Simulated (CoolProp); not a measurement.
A single-stage vapour-compression cycle with the fluid: evaporating at 227.15 K (dew point), condensing at 287.15 K (bubble point), superheat 8 K, subcooling 5 K, compressor efficiency 0.7, no pressure losses. The same conditions are run with several fluids, on thermodynamics alone (safety and materials aside).

Computed with CoolProp (reference Helmholtz-energy equation of state of each fluid (dimethyl ether: Wu 2011; R1123: Akasaka 2020; R124: de Vries 1995; propane: Lemmon 2009; R407C: Lemmon 2003; propylene: Lemmon 2013)). Blends and air are pseudo-pure fits.

| fluid | cooling COP | pressure ratio | discharge temperature (K) | refrigerating effect (kJ/kg) | volumetric capacity (kJ/m³) |
|---|---|---|---|---|---|
| dimethyl ether | 2.18 | 11.7 | 359.5 | 374 | 326 |
| R1123 | 1.97 | 7.65 | 336.8 | 143 | 1330 |
| R124 | 2.14 | 14.3 | 325.0 | 128 | 170 |
| propane | 2.12 | 8.37 | 334.0 | 310 | 613 |
| R407C | 1.83 | 14.0 | 361.3 | 177 | 502 |
| propylene | 2.11 | 7.97 | 344.2 | 319 | 775 |
